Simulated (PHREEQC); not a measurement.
PHREEQC input (ion-association model, wateq4f.dat):

```
SOLUTION 1
  temp 20
  units mol/kgw
  pH 7 charge
  N(5) 0.0054
  Pb 0.0027
END
```

Output (species under 1e-08 mol/kgw left out):

```
Initial solution 1.

-----------------------------Solution composition------------------------------

	Elements           Molality       Moles

	N(5)              5.400e-03   5.400e-03
	Pb                2.700e-03   2.700e-03

----------------------------Description of solution----------------------------

                                       pH  =   5.212      Charge balance
                                       pe  =   4.000
                        Activity of water  =   1.000
                 Ionic strength (mol/kgw)  =   7.820e-03
                       Mass of water (kg)  =   1.000e+00
                 Total alkalinity (eq/kg)  =   1.437e-14
                       Temperature (°C)  =  20.00
                  Electrical balance (eq)  =   1.764e-13
 Percent error, 100*(Cat-|An|)/(Cat+|An|)  =   0.00
                               Iterations  =   7
                                  Total H  = 1.110124e+02
                                  Total O  = 5.552242e+01

----------------------------Distribution of species----------------------------

                                               Log       Log       Log    mole V
   Species          Molality    Activity  Molality  Activity     Gamma  cm³/mol

   H+              6.666e-06   6.144e-06    -5.176    -5.212    -0.035      0.00
   H2O             5.551e+01   9.999e-01     1.744    -0.000     0.000     18.05
N(5)          5.400e-03
   NO3-            5.263e-03   4.787e-03    -2.279    -2.320    -0.041     (0)
   PbNO3+          1.373e-04   1.253e-04    -3.862    -3.902    -0.040     (0)
Pb            2.700e-03
   Pb+2            2.555e-03   1.770e-03    -2.593    -2.752    -0.160     (0)
   PbNO3+          1.373e-04   1.253e-04    -3.862    -3.902    -0.040     (0)
   PbOH+           6.156e-06   5.615e-06    -5.211    -5.251    -0.040     (0)
   Pb2OH+3         5.086e-07   2.225e-07    -6.294    -6.653    -0.359     (0)

------------------------------Saturation indices-------------------------------

  Phase               SI** log IAP   log K(293 K,   1 atm)

  H2(g)           -18.42    -21.55   -3.13  H2
  H2O(g)           -1.64     -0.00    1.64  H2O
  Litharge         -5.25      7.67   12.92  PbO
  Massicot         -5.45      7.67   13.12  PbO
  Minium          -33.54     41.44   74.97  Pb3O4
  O2(g)           -48.06    -50.92   -2.85  O2
  Pb(OH)2          -0.65      7.67    8.32  Pb(OH)2
  Pb2O(OH)2       -10.86     15.34   26.20  PbO:Pb(OH)2
  Pb2O3           -27.27     33.77   61.04  Pb2O3
  PbMetal         -15.02    -10.75    4.26  Pb
  PbO:0.3H2O       -5.31      7.67   12.98  PbO:0.33H2O
  Plattnerite     -24.09     26.09   50.18  PbO2

**For a gas, SI = log10(fugacity). Fugacity = pressure * phi / 1 atm.
  For ideal gases, phi = 1.
```

No solid was allowed to form. Complexes and solids missing from the database can't appear. Rows of some solids may be left out of the saturation table. The pe isn't typed and stays at its default of 4, so the indices of metals, sulfur and redox gases mean little.
